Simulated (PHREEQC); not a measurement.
PHREEQC input (ion-association model, phreeqc.dat):

```
SOLUTION_MASTER_SPECIES
  Tma  Tma+  0  Tma  74.145  # tetramethylammonium, taken as a free cation
SOLUTION_SPECIES
  Tma+ = Tma+
    -log_k 0
    -gamma 4.0 0
SOLUTION 1
  temp 25
  units mol/kgw
  pH 7 charge
  F 0.0308
  Tma 0.0068
  Si 4.3e-06
  S(6) 0.11
END
```

Output (species under 1e-08 mol/kgw left out):

```
Initial solution 1.

-----------------------------Solution composition------------------------------

	Elements           Molality       Moles

	F                 3.080e-02   3.080e-02
	S(6)              1.100e-01   1.100e-01
	Si                4.300e-06   4.300e-06
	Tma               6.800e-03   6.800e-03

----------------------------Description of solution----------------------------

                                       pH  =   0.996      Charge balance
                                       pe  =   4.000
    Specific Conductance (µS/cm,  25°C)  = 41041
                        Density (g/cm³)  =   1.00458
                               Volume (L)  =   1.00729
                        Activity of water  =   0.995
                 Ionic strength (mol/kgw)  =   1.529e-01
                       Mass of water (kg)  =   1.000e+00
                 Total alkalinity (eq/kg)  =  -2.440e-01
                       Temperature (°C)  =  25.00
                  Electrical balance (eq)  =  -1.973e-14
 Percent error, 100*(Cat-|An|)/(Cat+|An|)  =  -0.00
                               Iterations  =  12
                                  Total H  = 1.112564e+02
                                  Total O  = 5.594622e+01

----------------------------Distribution of species----------------------------

                                               Log       Log       Log    mole V
   Species          Molality    Activity  Molality  Activity     Gamma  cm³/mol

   H+              1.248e-01   1.009e-01    -0.904    -0.996    -0.093      0.00
   H2O             5.551e+01   9.954e-01     1.744    -0.002     0.000     18.07
F             3.080e-02
   HF              3.042e-02   3.151e-02    -1.517    -1.502     0.015     12.50
   F-              2.859e-04   2.083e-04    -3.544    -3.681    -0.138     -0.98
   HF2-            3.320e-05   2.518e-05    -4.479    -4.599    -0.120     22.40
   SiF6-2          4.300e-06   1.405e-06    -5.367    -5.852    -0.486     43.93
S(6)          1.100e-01
   HSO4-           8.870e-02   6.729e-02    -1.052    -1.172    -0.120     40.60
   SO4-2           2.130e-02   6.861e-03    -1.672    -2.164    -0.492     15.87
Si            4.300e-06
   SiF6-2          4.300e-06   1.405e-06    -5.367    -5.852    -0.486     43.93
Tma           6.800e-03
   Tma+            6.800e-03   5.021e-03    -2.167    -2.299    -0.132     (0)

------------------------------Saturation indices-------------------------------

  Phase               SI** log IAP   log K(298 K,   1 atm)

  Chalcedony       -6.41     -9.96   -3.55  SiO2
  H2(g)           -10.04    -13.14   -3.10  H2
  H2O(g)           -1.50     -0.00    1.50  H2O
  O2(g)           -63.21    -66.10   -2.89  O2
  Quartz           -5.98     -9.96   -3.98  SiO2
  SiO2(a)          -7.25     -9.96   -2.71  SiO2

**For a gas, SI = log10(fugacity). Fugacity = pressure * phi / 1 atm.
  For ideal gases, phi = 1.
```

This is a speciation only: nothing precipitates in the calculation. (CH3)4N+ isn't in the database: it is added as a free cation with an ion size of 4 Å. SiF6-2 is the database's only silicon fluoride. Rows of some solids may be left out of the saturation table. The pe isn't typed and stays at its default of 4, so the indices of metals, sulfur and redox gases mean little. The printed conductance leaves out ions that have no diffusion coefficient in the database.
